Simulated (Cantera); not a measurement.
Mixture: 8.70 % C₂H₄, 26.1 % O₂, 65.2 % N₂, equivalence ratio 1.0, at 9.87 atm, adiabatic and at constant pressure. Ignition delay is the time to a rise of 400 K.

Detailed kinetics in Cantera: GRI-Mech 3.0 (53 species, 325 reactions). GRI-Mech 3.0 was tuned for natural gas; its chemistry of ethylene as a main component is partial and can be far from experiment.

**Question.** Predict: delay at 1050 K; delay at 1200 K; delay at 1350 K; delay at 1500 K; apparent activation energy between 1425 and 1575 K.

**Answer.** 
| Quantity | Result |
|---|---|
| delay at 1050 K | 20.6 ms |
| delay at 1200 K | 0.768 ms |
| delay at 1350 K | 31.9 µs |
| delay at 1500 K | 4.77 µs |
| apparent activation energy between 1425 and 1575 K | 150 kJ/mol |
